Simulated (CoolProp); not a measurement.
A single-stage vapour-compression cycle with the fluid: evaporating at 234.15 K (dew point), condensing at 270.15 K (bubble point), superheat 10 K, subcooling 2 K, compressor efficiency 0.75, no pressure losses. The same conditions are run with several fluids, on thermodynamics alone (safety and materials aside).

The numbers come from the reference Helmholtz-energy equation of state of each fluid (R13: Platzer 1990; CHF3 (R23): Penoncello 2003; n-butane: Bücker 2006; R124: de Vries 1995; n-perfluorobutane: Gao 2022; ammonia: Gao 2020) in CoolProp. The equations of Platzer and Polt are older, rougher fits.

```csv
fluid,cooling COP,pressure ratio,discharge temperature (K),refrigerating effect (kJ/kg),volumetric capacity (kJ/m³)
R13,3.75,2.92,298.5,95.1,3480
CHF3 (R23),3.73,3.13,315.0,156,4510
n-butane,4.38,5.19,297.5,357,183
R124,4.32,5.21,296.8,149,283
n-perfluorobutane,4.01,5.72,270.4,80.3,162
ammonia,4.07,5.07,389.2,1250,811
```
